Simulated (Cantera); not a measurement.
An adiabatic, constant-pressure homogeneous reactor starts with C3H8 : O2 : N2 = 1 : 2.63 : 9.89 (molar parts), equivalence ratio 1.9, at 1225 K and 18.8 atm. Integrator tolerance rtol = 1e-08.

Computed with Cantera and GRI-Mech 3.0 (53 species, 325 reactions). GRI-Mech 3.0 was tuned for natural gas; its chemistry of propane as a main component is partial and can be far from experiment. The pressure lies above the range GRI-Mech 3.0 was tuned for (to about 10 atm).

Task: What does this change do: pressure from 18.8 atm to 4.05 atm?

Result: 
```json
[
 {"quantity": "time of steepest temperature rise", "before": "0.732 ms", "after": "1.96 ms"},
 {"quantity": "temperature at 7.00 s", "before": "2451 K", "after": "2439 K"},
 {"quantity": "equilibrium temperature", "before": "2451 K", "after": "2439 K"},
 {"quantity": "x(C3H8) at 7.00 s", "before": "<1e-12 (gas-phase equilibrium <1e-12)", "after": "<1e-12 (gas-phase equilibrium <1e-12)"},
 {"quantity": "x(O2) at 7.00 s", "before": "9.16e-7 (gas-phase equilibrium 9.16e-7)", "after": "3.74e-6 (gas-phase equilibrium 3.74e-6)"},
 {"quantity": "x(H) at 7.00 s", "before": "0.00165 (gas-phase equilibrium 0.00165)", "after": "0.00335 (gas-phase equilibrium 0.00335)"},
 {"quantity": "x(H2O) at 7.00 s", "before": "0.111 (gas-phase equilibrium 0.111)", "after": "0.110 (gas-phase equilibrium 0.110)"},
 {"quantity": "x(CH2CO) at 7.00 s", "before": "9.55e-12 (gas-phase equilibrium 1.05e-11)", "after": "<1e-12 (gas-phase equilibrium <1e-12)"},
 {"quantity": "x(H2O2) at 7.00 s", "before": "2.93e-9 (gas-phase equilibrium 2.93e-9)", "after": "2.66e-9 (gas-phase equilibrium 2.66e-9)"}
]
```
